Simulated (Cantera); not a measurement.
Predominance diagram of Cu at 752 °C against the partial pressures of O₂ and H₂O (log10, bar). Source: NASA polynomial tables (part measured, part estimated), evaluated in Cantera. Candidates: Cu(s), CuO(s), Cu(OH)₂(s), Cu₂O(s). Only these pure phases compete in this equilibrium. 

**Question.** Which phase is stable at these pairs, and which metal-bearing vapour leads over it? (-6.9, -17); (0, 1); (-18.5, -3.5); (-9.2, 1); (-27.7, -11); (-25.4, -9.5); (-20.8, -20)

**Answer.** 
```json
[
 {"log p(O₂)": "-6.9", "log p(H₂O)": "-17", "phase": "Cu₂O(s)", "chief vapour": "Cu", "log p (bar)": "-11.0"},
 {"log p(O₂)": "0", "log p(H₂O)": "1", "phase": "CuO(s)", "chief vapour": "Cu", "log p (bar)": "-13.7"},
 {"log p(O₂)": "-18.5", "log p(H₂O)": "-3.5", "phase": "Cu(s)", "chief vapour": "Cu", "log p (bar)": "-10.4"},
 {"log p(O₂)": "-9.2", "log p(H₂O)": "1", "phase": "Cu₂O(s)", "chief vapour": "Cu", "log p (bar)": "-10.5"},
 {"log p(O₂)": "-27.7", "log p(H₂O)": "-11", "phase": "Cu(s)", "chief vapour": "Cu", "log p (bar)": "-10.4"},
 {"log p(O₂)": "-25.4", "log p(H₂O)": "-9.5", "phase": "Cu(s)", "chief vapour": "Cu", "log p (bar)": "-10.4"},
 {"log p(O₂)": "-20.8", "log p(H₂O)": "-20", "phase": "Cu(s)", "chief vapour": "Cu", "log p (bar)": "-10.4"}
]
```
